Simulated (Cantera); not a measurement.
A Cantera script and its output.

```python
import numpy as np
import cantera as ct

gas = ct.Solution("gri30.yaml")
gas.TPX = 1750, 2700000, {'CH4': 4.5, 'CO2': 2, 'H2': 0.26}
reactor = ct.IdealGasConstPressureReactor(gas, energy="off", clone=False)
net = ct.ReactorNet([reactor])
net.rtol, net.atol = 1e-08, 1e-18
show = ['CH4', 'CO2', 'H2', 'H2O2', 'CO', 'CH2CO']
times = np.geomspace(2e-05, 1, 15)

steps = ct.SolutionArray(gas, extra=["t"])
rows = []
print(f"{'t/s':>10s}{'T/K':>9s}{'P/Pa':>11s}" + "".join(f"{s:>11s}" for s in show))
for t in times:
    while net.time < t:
        t_next = net.step()
        steps.append(gas.state, t=t_next)
    rows.append([np.interp(t, steps.t, y) for y in (steps.T, steps.P, *steps(*show).X.T)])
    print(f"{t:10.3e}{rows[-1][0]:9.1f}{rows[-1][1]:11.4g}" + "".join(f"{x:11.3e}" for x in rows[-1][2:]))
rate = np.gradient(steps.T, steps.t)
print("integrator steps:", len(steps.t))
if steps.T.max() > steps.T[0] + 200:
    print(f"time of steepest temperature rise: {steps.t[rate.argmax()]:.4e} s")
gas.TPX = 1750, 2700000, {'CH4': 4.5, 'CO2': 2, 'H2': 0.26}
gas.equilibrate("TP")
print(f"equilibrium (TP): T = {gas.T:.1f} K  " + "  ".join(f"{s} {gas[s].X[0]:.3e}" for s in show))
```

Output:

```
       t/s      T/K       P/Pa        CH4        CO2         H2       H2O2         CO      CH2CO
 2.000e-05   1750.0    2.7e+06  6.518e-01  2.948e-01  4.631e-02  3.522e-15  3.116e-04  1.574e-08
 4.332e-05   1750.0    2.7e+06  6.329e-01  2.924e-01  5.924e-02  6.283e-15  8.927e-04  9.695e-08
 9.382e-05   1750.0    2.7e+06  5.913e-01  2.850e-01  9.047e-02  1.352e-14  2.621e-03  4.815e-07
 2.032e-04   1750.0    2.7e+06  5.176e-01  2.681e-01  1.485e-01  3.340e-14  7.568e-03  1.955e-06
 4.401e-04   1750.0    2.7e+06  4.145e-01  2.362e-01  2.270e-01  9.262e-14  2.096e-02  6.498e-06
 9.533e-04   1750.0    2.7e+06  3.024e-01  1.853e-01  2.949e-01  2.831e-13  5.249e-02  1.643e-05
 2.065e-03   1750.0    2.7e+06  2.084e-01  1.143e-01  3.232e-01  8.622e-13  1.091e-01  3.423e-05
 4.472e-03   1750.0    2.7e+06  1.567e-01  5.018e-02  3.203e-01  1.724e-12  1.697e-01  5.214e-05
 9.686e-03   1750.0    2.7e+06  1.451e-01  2.761e-02  3.281e-01  1.683e-12  2.032e-01  5.087e-05
 2.098e-02   1750.0    2.7e+06  1.471e-01  2.280e-02  3.513e-01  1.057e-12  2.300e-01  3.852e-05
 4.544e-02   1750.0    2.7e+06  1.479e-01  1.702e-02  3.836e-01  4.915e-13  2.636e-01  2.612e-05
 9.842e-02   1750.0    2.7e+06  1.448e-01  1.034e-02  4.201e-01  1.570e-13  2.977e-01  1.728e-05
 2.132e-01   1750.0    2.7e+06  1.387e-01  4.642e-03  4.527e-01  2.892e-14  3.244e-01  1.246e-05
 4.617e-01   1750.0    2.7e+06  1.332e-01  1.222e-03  4.737e-01  1.920e-15  3.398e-01  1.038e-05
 1.000e+00   1750.0    2.7e+06  1.310e-01  1.088e-04  4.808e-01  1.507e-17  3.446e-01  9.799e-06
integrator steps: 1634
equilibrium (TP): T = 1750.0 K  CH4 1.308e-01  CO2 1.401e-05  H2 4.814e-01  H2O2 2.520e-19  CO 3.451e-01  CH2CO 9.820e-06
```

Cantera simulation using GRI-Mech 3.0 (53 species, 325 reactions); the numbers are that mechanism's predictions, not measurements. GRI-Mech 3.0 stops at C3 and has no aromatics, soot or wall deposition, so with more carbon than oxygen in the feed, carbon stays in small species such as C2H2 where larger ones or solid carbon would form. The pressure lies above the range GRI-Mech 3.0 was tuned for (to about 10 atm).
